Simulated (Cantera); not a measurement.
SiCl₄ + C₂H₄ + H₂ (silicon carbide growth)

A closed system holds: 1 mol SiCl₄, 0.057 mol C₂H₄, a varied amount of H₂, held at 100000 Pa.

Cantera equilibrium calculation (NASA polynomials, part measured and part estimated; ideal gas, pure solids and liquids). Candidate condensed phases: C, C₆H₆, C₇H₈, C₈H₁₈, Si, SiC; 109 gas species. Mutual solubility and eutectic melting of coexisting phases are not modelled. The tables' values for SiCl₃ are old estimates. Equilibrium is a limit: real reactors are often held back by kinetics, nucleation or transport.

### Question
Map the stable condensed phases over T = 1402, 1502, 1602, 1702, 1802, 1902, 2002, 2102, 2202, 2302 °C and n(H₂) in mol = 14, 18, 23, 30, 38, 49, 64, 83.

### Answer
```
T in °C \ n(H₂) in mol
         14 18 23 30 38 49 64 83
   2302   A  A  B  C  C  C  C  C
   2202   B  B  B  B  B  B  B  D
   2102   B  B  B  B  B  B  B  B
   2002   B  B  B  B  B  B  B  B
   1902   B  B  B  B  B  B  B  B
   1802   B  B  B  B  B  B  B  B
   1702   A  B  B  B  B  B  B  B
   1602   A  B  B  B  B  B  B  B
   1502   A  A  B  B  B  B  B  B
   1402   A  A  B  B  B  B  B  B
```
A: SiC; B: Si + SiC; C: gas only; D: Si.
